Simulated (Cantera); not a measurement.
Standard-state values (1 bar) from the NASA 1993 polynomials, evaluated with Cantera. Values are per mole of reaction as written; species without (g) are pure solids or liquids, kept so even where they would boil at 1 bar. TiC: taken at fixed stoichiometry.

CCl4(g) + TiCl3 ⇌ TiC + 7 Cl(g), with ΔH° = 1482.6 kJ and ΔS° = 730.7 J/K at 300 K.

Q: How far is the shortcut ΔG° ≈ ΔH°(300 K) − T·ΔS°(300 K) from the full temperature-dependent value at 350, 375, 400, 425, 450, 475, 500, 525, 550 K?

A: 
```json
[
 {"T (K)": "350", "shortcut (kJ)": "1226.8", "full (kJ)": "1226.8", "difference (kJ)": "0.0", "difference in log10 K": "-0.01"},
 {"T (K)": "375", "shortcut (kJ)": "1208.5", "full (kJ)": "1208.5", "difference (kJ)": "0.1", "difference in log10 K": "-0.01"},
 {"T (K)": "400", "shortcut (kJ)": "1190.3", "full (kJ)": "1190.2", "difference (kJ)": "0.1", "difference in log10 K": "-0.01"},
 {"T (K)": "425", "shortcut (kJ)": "1172.0", "full (kJ)": "1171.8", "difference (kJ)": "0.2", "difference in log10 K": "-0.02"},
 {"T (K)": "450", "shortcut (kJ)": "1153.7", "full (kJ)": "1153.5", "difference (kJ)": "0.2", "difference in log10 K": "-0.03"},
 {"T (K)": "475", "shortcut (kJ)": "1135.5", "full (kJ)": "1135.2", "difference (kJ)": "0.3", "difference in log10 K": "-0.03"},
 {"T (K)": "500", "shortcut (kJ)": "1117.2", "full (kJ)": "1116.8", "difference (kJ)": "0.4", "difference in log10 K": "-0.04"},
 {"T (K)": "525", "shortcut (kJ)": "1098.9", "full (kJ)": "1098.5", "difference (kJ)": "0.5", "difference in log10 K": "-0.05"},
 {"T (K)": "550", "shortcut (kJ)": "1080.7", "full (kJ)": "1080.1", "difference (kJ)": "0.6", "difference in log10 K": "-0.05"}
]
```
The shortcut ignores the heat-capacity change of the reaction.
